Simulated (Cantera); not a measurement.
## Premixed flame

A freely propagating, adiabatic, planar premixed flame of 7.75 % C₂H₄, 19.4 % O₂, 72.9 % N₂, equivalence ratio 1.2, unburnt at 575 K and 690 Torr; multicomponent transport, grid criteria slope 0.08 and curve 0.16, no radiation.

Cantera simulation using GRI-Mech 3.0 (53 species, 325 reactions); the numbers are that mechanism's predictions, not measurements. GRI-Mech 3.0 was tuned for natural gas; its chemistry of ethylene as a main component is partial and can be far from experiment. Burning velocities carry a grid error of a few per cent, more on coarse grids.

```json
[
 {"z (mm)": "-0.733", "T (K)": "575", "u (m/s)": "2.61", "x C₂H₄": "0.0775", "x O₂": "0.194", "x C₂H": "<1e-8", "x CH₃": "<1e-8", "x CO": "2.05e-7", "x H₂O₂": "<1e-8"},
 {"z (mm)": "-0.489", "T (K)": "575", "u (m/s)": "2.61", "x C₂H₄": "0.0774", "x O₂": "0.194", "x C₂H": "<1e-8", "x CH₃": "3.45e-8", "x CO": "4.53e-6", "x H₂O₂": "6.67e-8"},
 {"z (mm)": "-0.367", "T (K)": "576", "u (m/s)": "2.62", "x C₂H₄": "0.0773", "x O₂": "0.193", "x C₂H": "<1e-8", "x CH₃": "2.41e-7", "x CO": "3.87e-5", "x H₂O₂": "5.71e-7"},
 {"z (mm)": "-0.244", "T (K)": "588", "u (m/s)": "2.68", "x C₂H₄": "0.0768", "x O₂": "0.192", "x C₂H": "<1e-8", "x CH₃": "2.36e-6", "x CO": "0.000531", "x H₂O₂": "7.36e-6"},
 {"z (mm)": "-0.122", "T (K)": "843", "u (m/s)": "3.92", "x C₂H₄": "0.0665", "x O₂": "0.169", "x C₂H": "<1e-8", "x CH₃": "0.000266", "x CO": "0.0138", "x H₂O₂": "8.40e-5"},
 {"z (mm)": "-0.0611", "T (K)": "1283", "u (m/s)": "6.10", "x C₂H₄": "0.0417", "x O₂": "0.128", "x C₂H": "2.15e-7", "x CH₃": "0.00113", "x CO": "0.0449", "x H₂O₂": "8.59e-5"},
 {"z (mm)": "0", "T (K)": "1717", "u (m/s)": "8.36", "x C₂H₄": "0.0132", "x O₂": "0.0797", "x C₂H": "7.74e-6", "x CH₃": "0.00153", "x CO": "0.0832", "x H₂O₂": "4.87e-6"},
 {"z (mm)": "0.0611", "T (K)": "1985", "u (m/s)": "9.77", "x C₂H₄": "0.00164", "x O₂": "0.0459", "x C₂H": "1.77e-5", "x CH₃": "0.000714", "x CO": "0.104", "x H₂O₂": "6.07e-7"},
 {"z (mm)": "0.122", "T (K)": "2085", "u (m/s)": "10.3", "x C₂H₄": "8.62e-5", "x O₂": "0.0284", "x C₂H": "5.27e-6", "x CH₃": "0.000131", "x CO": "0.104", "x H₂O₂": "2.02e-7"},
 {"z (mm)": "0.244", "T (K)": "2128", "u (m/s)": "10.4", "x C₂H₄": "8.84e-8", "x O₂": "0.0171", "x C₂H": "3.64e-8", "x CH₃": "1.17e-6", "x CO": "0.0912", "x H₂O₂": "1.45e-7"},
 {"z (mm)": "0.489", "T (K)": "2165", "u (m/s)": "10.6", "x C₂H₄": "<1e-8", "x O₂": "0.0130", "x C₂H": "<1e-8", "x CH₃": "<1e-8", "x CO": "0.0800", "x H₂O₂": "1.25e-7"},
 {"z (mm)": "0.977", "T (K)": "2211", "u (m/s)": "10.7", "x C₂H₄": "<1e-8", "x O₂": "0.0113", "x C₂H": "<1e-8", "x CH₃": "<1e-8", "x CO": "0.0764", "x H₂O₂": "1.07e-7"},
 {"z (mm)": "1.95", "T (K)": "2274", "u (m/s)": "11.0", "x C₂H₄": "<1e-8", "x O₂": "0.00964", "x C₂H": "<1e-8", "x CH₃": "<1e-8", "x CO": "0.0749", "x H₂O₂": "8.86e-8"}
]
```
x: mole fraction of selected species; z is measured from the peak of heat release.

* **laminar burning velocity**: 260 cm/s
* **thermal thickness**: 0.244 mm
* **peak x(C₂H)**: 1.82e-5
* **peak x(CH₃)**: 0.00157
* **peak x(CO)**: 0.106
* **peak x(H₂O₂)**: 0.000106
